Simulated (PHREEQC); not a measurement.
PHREEQC input (ion-association model, wateq4f.dat):

```
SOLUTION 1
  temp 25
  units mmol/kgw
  pH 7 charge
  Cs 5.4
  C(4) 4.16
  Na 1.82
END
```

Output (species under 1e-12 mol/kgw left out):

```
Initial solution 1.

-----------------------------Solution composition------------------------------

	Elements           Molality       Moles

	C(4)              4.160e-03   4.160e-03
	Cs                5.400e-03   5.400e-03
	Na                1.820e-03   1.820e-03

----------------------------Description of solution----------------------------

                                       pH  =  10.472      Charge balance
                                       pe  =   4.000
                        Activity of water  =   1.000
                 Ionic strength (mol/kgw)  =   9.832e-03
                       Mass of water (kg)  =   1.000e+00
                 Total alkalinity (eq/kg)  =   7.220e-03
                       Total CO2 (mol/kg)  =   4.160e-03
                       Temperature (°C)  =  25.00
                  Electrical balance (eq)  =  -5.752e-13
 Percent error, 100*(Cat-|An|)/(Cat+|An|)  =  -0.00
                               Iterations  =   8
                                  Total H  = 1.110142e+02
                                  Total O  = 5.551903e+01

----------------------------Distribution of species----------------------------

                                               Log       Log       Log    mole V
   Species          Molality    Activity  Molality  Activity     Gamma  cm³/mol

   OH-             3.294e-04   2.967e-04    -3.482    -3.528    -0.045     (0)
   H+              3.691e-11   3.374e-11   -10.433   -10.472    -0.039      0.00
   H2O             5.551e+01   9.998e-01     1.744    -0.000     0.000     18.07
C(4)          4.160e-03
   CO3-2           2.672e-03   1.798e-03    -2.573    -2.745    -0.172     (0)
   HCO3-           1.428e-03   1.293e-03    -2.845    -2.888    -0.043     (0)
   NaCO3-          5.879e-05   5.325e-05    -4.231    -4.274    -0.043     (0)
   NaHCO3          1.154e-06   1.157e-06    -5.938    -5.937     0.001     (0)
   CO2             9.790e-08   9.812e-08    -7.009    -7.008     0.001     (0)
Cs            5.400e-03
   Cs+             5.400e-03   4.874e-03    -2.268    -2.312    -0.045     (0)
Na            1.820e-03
   Na+             1.760e-03   1.590e-03    -2.754    -2.798    -0.044     (0)
   NaCO3-          5.879e-05   5.325e-05    -4.231    -4.274    -0.043     (0)
   NaHCO3          1.154e-06   1.157e-06    -5.938    -5.937     0.001     (0)

------------------------------Saturation indices-------------------------------

  Phase               SI** log IAP   log K(298 K,   1 atm)

  CO2(g)           -5.54     -7.01   -1.47  CO2
  H2(g)           -28.94    -32.09   -3.15  H2
  H2O(g)           -1.51     -0.00    1.51  H2O
  Nahcolite        -5.14     -5.69   -0.55  NaHCO3
  Natron           -7.03     -8.34   -1.31  Na2CO3:10H2O
  O2(g)           -25.30    -28.19   -2.89  O2
  Thermonatrite    -8.47     -8.34    0.12  Na2CO3:H2O
  Trona           -13.23    -14.03   -0.80  NaHCO3:Na2CO3:2H2O

**For a gas, SI = log10(fugacity). Fugacity = pressure * phi / 1 atm.
  For ideal gases, phi = 1.
```

This is a speciation only: nothing precipitates in the calculation. Rows of some solids may be left out of the saturation table. The pe isn't typed and stays at its default of 4, so the indices of metals, sulfur and redox gases mean little.
